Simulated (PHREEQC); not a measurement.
PHREEQC input (ion-association model, phreeqc.dat):

```
SOLUTION 1
  temp 15
  units mmol/kgw
  pH 7 charge
  F 1.91
  K 0.11
  Cl 0.12
END
```

Output (species under 1e-10 mol/kgw left out):

```
Initial solution 1.

-----------------------------Solution composition------------------------------

	Elements           Molality       Moles

	Cl                1.200e-04   1.200e-04
	F                 1.910e-03   1.910e-03
	K                 1.100e-04   1.100e-04

----------------------------Description of solution----------------------------

                                       pH  =   3.048      Charge balance
                                       pe  =   4.000
    Specific Conductance (µS/cm,  15°C)  = 298
                        Density (g/cm³)  =   0.99913
                               Volume (L)  =   1.00092
                        Activity of water  =   1.000
                 Ionic strength (mol/kgw)  =   1.036e-03
                       Mass of water (kg)  =   1.000e+00
                 Total alkalinity (eq/kg)  =  -1.920e-03
                       Temperature (°C)  =  15.00
                  Electrical balance (eq)  =  -1.732e-18
 Percent error, 100*(Cat-|An|)/(Cat+|An|)  =  -0.00
                               Iterations  =   7
                                  Total H  = 1.110144e+02
                                  Total O  = 5.550622e+01

----------------------------Distribution of species----------------------------

                                               Log       Log       Log    mole V
   Species          Molality    Activity  Molality  Activity     Gamma  cm³/mol

   H+              9.259e-04   8.950e-04    -3.033    -3.048    -0.015      0.00
   H2O             5.551e+01   9.999e-01     1.744    -0.000     0.000     18.03
Cl            1.200e-04
   Cl-             1.200e-04   1.158e-04    -3.921    -3.936    -0.016     17.68
F             1.910e-03
   HF              9.909e-04   9.911e-04    -3.004    -3.004     0.000     11.97
   F-              9.128e-04   8.806e-04    -3.040    -3.055    -0.016     -1.50
   HF2-            3.171e-06   3.060e-06    -5.499    -5.514    -0.015     21.49
K             1.100e-04
   K+              1.100e-04   1.061e-04    -3.959    -3.974    -0.016      8.63

------------------------------Saturation indices-------------------------------

  Phase               SI** log IAP   log K(288 K,   1 atm)

  H2(g)           -14.13    -17.20   -3.07  H2
  H2O(g)           -1.77     -0.00    1.77  H2O
  O2(g)           -58.50    -61.32   -2.81  O2
  Sylvite          -8.76     -7.91    0.85  KCl

**For a gas, SI = log10(fugacity). Fugacity = pressure * phi / 1 atm.
  For ideal gases, phi = 1.
```

No solid was allowed to form. Rows of some solids may be left out of the saturation table. The pe isn't typed and stays at its default of 4, so the indices of metals, sulfur and redox gases mean little. Solids whose constants lack an enthalpy keep their 25 °C log K in the table.
